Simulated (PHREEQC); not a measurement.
PHREEQC input (ion-association model, phreeqc.dat):

```
SOLUTION 1
  temp 57
  units mmol/kgw
  pH 7 charge
  S(6) 46
  Cu(2) 46.7
  Cl 1.54
  Na 0.14
END
```

Output:

```
Initial solution 1.

-----------------------------Solution composition------------------------------

	Elements           Molality       Moles

	Cl                1.540e-03   1.540e-03
	Cu(2)             4.670e-02   4.670e-02
	Na                1.400e-04   1.400e-04
	S(6)              4.600e-02   4.600e-02

----------------------------Description of solution----------------------------

                                       pH  =   4.312      Charge balance
                                       pe  =   4.000
    Specific Conductance (µS/cm,  57°C)  = 8701
                        Density (g/cm³)  =   0.99192
                               Volume (L)  =   1.01565
                        Activity of water  =   0.999
                 Ionic strength (mol/kgw)  =   1.028e-01
                       Mass of water (kg)  =   1.000e+00
                 Total alkalinity (eq/kg)  =  -5.129e-15
                       Temperature (°C)  =  57.00
                  Electrical balance (eq)  =  -9.300e-14
 Percent error, 100*(Cat-|An|)/(Cat+|An|)  =  -0.00
                               Iterations  =   8
                                  Total H  = 1.110128e+02
                                  Total O  = 5.569039e+01

----------------------------Distribution of species----------------------------

                                               Log       Log       Log    mole V
   Species          Molality    Activity  Molality  Activity     Gamma  cm³/mol

   H+              5.977e-05   4.874e-05    -4.224    -4.312    -0.089      0.00
   OH-             2.246e-09   1.678e-09    -8.649    -8.775    -0.127     -3.41
   H2O             5.551e+01   9.988e-01     1.744    -0.001     0.000     18.30
Cl            1.540e-03
   Cl-             1.391e-03   1.047e-03    -2.857    -2.980    -0.123     18.48
   CuCl+           1.486e-04   1.123e-04    -3.828    -3.950    -0.122     -4.59
   CuCl2           8.427e-08   8.628e-08    -7.074    -7.064     0.010     56.43
   CuCl3-          7.079e-13   5.348e-13   -12.150   -12.272    -0.122     (0)
   CuCl4-2         1.555e-17   5.479e-18   -16.808   -17.261    -0.453     (0)
Cu(2)         4.670e-02
   Cu+2            2.567e-02   9.680e-03    -1.591    -2.014    -0.424    -26.46
   CuSO4           2.070e-02   2.120e-02    -1.684    -1.674     0.010     15.82
   CuCl+           1.486e-04   1.123e-04    -3.828    -3.950    -0.122     -4.59
   Cu2(OH)2+2      8.746e-05   3.034e-05    -4.058    -4.518    -0.460     (0)
   CuOH+           2.625e-06   1.984e-06    -5.581    -5.703    -0.122     (0)
   CuCl2           8.427e-08   8.628e-08    -7.074    -7.064     0.010     56.43
   Cu(OH)2         8.293e-08   8.491e-08    -7.081    -7.071     0.010     (0)
   CuCl3-          7.079e-13   5.348e-13   -12.150   -12.272    -0.122     (0)
   Cu(OH)3-        1.366e-16   1.048e-16   -15.865   -15.979    -0.115     (0)
   CuCl4-2         1.555e-17   5.479e-18   -16.808   -17.261    -0.453     (0)
   Cu(OH)4-2       1.236e-24   4.286e-25   -23.908   -24.368    -0.460     (0)
H(0)          2.464e-20
   H2              1.232e-20   1.261e-20   -19.909   -19.899     0.010     28.58
Na            1.400e-04
   Na+             1.330e-04   1.026e-04    -3.876    -3.989    -0.113      0.02
   NaSO4-          6.995e-06   5.427e-06    -5.155    -5.265    -0.110     14.61
   NaOH            1.682e-23   1.722e-23   -22.774   -22.764     0.010     (0)
O(0)          0.000e+00
   O2              0.000e+00   0.000e+00   -43.267   -43.257     0.010     32.25
S(6)          4.600e-02
   SO4-2           2.517e-02   8.785e-03    -1.599    -2.056    -0.457     17.52
   CuSO4           2.070e-02   2.120e-02    -1.684    -1.674     0.010     15.82
   HSO4-           1.180e-04   9.052e-05    -3.928    -4.043    -0.115     41.71
   NaSO4-          6.995e-06   5.427e-06    -5.155    -5.265    -0.110     14.61

------------------------------Saturation indices-------------------------------

  Phase               SI** log IAP   log K(330 K,   1 atm)

  H2(g)           -16.76    -19.90   -3.14  H2
  H2O(g)           -0.77     -0.00    0.77  H2O
  Halite           -8.56     -6.97    1.59  NaCl
  O2(g)           -40.20    -43.26   -3.06  O2

**For a gas, SI = log10(fugacity). Fugacity = pressure * phi / 1 atm.
  For ideal gases, phi = 1.
```

This is a speciation only: nothing precipitates in the calculation. Constants without temperature data keep their 25 °C values here. Rows of some solids may be left out of the saturation table. The pe isn't typed and stays at its default of 4, so the indices of metals, sulfur and redox gases mean little. Solids whose constants lack an enthalpy keep their 25 °C log K in the table.
